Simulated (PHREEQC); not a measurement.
Part of a PHREEQC output (Pitzer model, pitzer.dat) (species under 1e-09 mol/kgw left out):

```
Initial solution 1.

-----------------------------Solution composition------------------------------

	Elements           Molality       Moles

	B                 3.280e-01   3.280e-01
	Br                5.700e+00   5.700e+00
	Cl                6.000e-01   6.000e-01
	Na                6.464e+00   6.464e+00

----------------------------Description of solution----------------------------

                                       pH  =   9.110      Charge balance
                                       pe  =   4.000
    Specific Conductance (µS/cm,  25°C)  = 248001
                        Density (g/cm³)  =   1.39852
                               Volume (L)  =   1.17493
                        Activity of water  =   0.722
                 Ionic strength (mol/kgw)  =   6.519e+00
                       Mass of water (kg)  =   1.000e+00
                 Total alkalinity (eq/kg)  =   1.640e-01
                       Temperature (°C)  =  25.00
                  Electrical balance (eq)  =  -5.133e-12
 Percent error, 100*(Cat-|An|)/(Cat+|An|)  =  -0.00
                               Iterations  =  30
                         Gamma iterations  =   7
                      Osmotic coefficient  =   1.40159
                         Density of water  =   0.99704
                                  Total H  = 1.115784e+02
                                  Total O  = 5.636321e+01

----------------------------Distribution of species----------------------------

                                                    MacInnes  MacInnes
                                MacInnes       Log       Log       Log    mole V
   Species          Molality    Activity  Molality  Activity     Gamma  cm³/mol

   OH-             5.330e-05   9.416e-06    -4.273    -5.026    -0.753      5.38
   H2O             5.551e+01   7.217e-01     1.744    -0.142     0.000     18.07
B             3.280e-01
   B4O5(OH)4-2     5.494e-02   1.162e-05    -1.260    -4.935    -3.675     (0)
   B(OH)4-         4.863e-02   7.380e-03    -1.313    -2.132    -0.819     (0)
   B(OH)3          4.331e-02   1.375e-02    -1.363    -1.862    -0.498     39.23
   B3O3(OH)4-      5.430e-03   1.909e-04    -2.265    -3.719    -1.454     (0)
Br            5.700e+00
   Br-             5.700e+00   4.594e+00     0.756     0.662    -0.094     26.20
Cl            6.000e-01
   Cl-             6.000e-01   3.746e-01    -0.222    -0.426    -0.205     20.17
Na            6.464e+00
   Na+             6.464e+00   1.390e+01     0.811     1.143     0.333      1.36

------------------------------Saturation indices-------------------------------

  Phase               SI** log IAP   log K(298 K,   1 atm)

  Borax            -0.11     12.35   12.46  Na2(B4O5(OH)4):8H2O
  Boric_acid,s     -1.83     -1.86   -0.03  B(OH)3
  H2O(g)           -1.64     -0.14    1.50  H2O
  Halite           -0.86      0.72    1.58  NaCl
  NaB5O8:5H2O      -4.67      1.23    5.89  NaB5O8:5H2O
  NaBO2:4H2O       -1.60      7.97    9.57  NaBO2:4H2O

**For a gas, SI = log10(fugacity). Fugacity = pressure * phi / 1 atm.
  For ideal gases, phi = 1.
```

Question: What share of the B does its main species hold, and what mean charge does dissolved B carry?

Answer: B4O5(OH)4-2 holds 67 % of the B; over all its species the charge per B is -0.50.

No solid was allowed to form. In brines, pH and single-ion activities rest on the MacInnes convention. Rows of some solids may be left out of the saturation table. The pe isn't typed and stays at its default of 4, so the indices of metals, sulfur and redox gases mean little.
